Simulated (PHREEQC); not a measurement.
Model water analysis in mmol/kgw, 58 °C, pH 6.92:

| constituent | mmol/kgw |
|---|---|
| Na | 52.7 |
| K | 2.59 |
| Ca | 8.81 |
| Mg | 3.98 |
| Cl | 72.2 |
| S(6) | 3.9 |
| Alkalinity (meq/kgw) | 0.0808 |
| Ba | 0.011 |
| Br | 0.678 |

Valence states are taken as typed.

Model: Pitzer model, pitzer.dat, run in PHREEQC.

| quantity | before | after |
|---|---|---|
| HCO3- (mol/kgw) | 7.93e-5 | 7.92e-5 |
| CO2 (mol/kgw) | 1.46e-5 | 1.43e-5 |
| MgOH+ (mol/kgw) | 2.82e-7 | 2.65e-7 |
| CO3-2 (mol/kgw) | 1.30e-7 | 1.60e-7 |
| MgCO3 (mol/kgw) | 7.29e-8 | 6.54e-8 |
| HSO4- (mol/kgw) | 3.73e-8 | 2.71e-8 |
| SI of Gypsum (CaSO4:2H2O) | -0.87 | -0.57 |
| SI of Barite (BaSO4) | +1.15 | +0.96 |

Problem. Name the change that produced these shifts.
(A) all concentrations times 2 at the same typed pH
(B) pH from 6.92 to 7.42 at the same alkalinity
(C) Na from 52.7 to 105 mmol/kgw
(D) Ca from 8.81 to 26.4 mmol/kgw

Solution. D, Ca from 8.81 to 26.4 mmol/kgw

Precipitation was switched off in this run. Some of these states are supersaturated (in Barite, for instance). Away from 25 °C the constants follow the database's enthalpies or fits; those with neither stay at their 25 °C values.
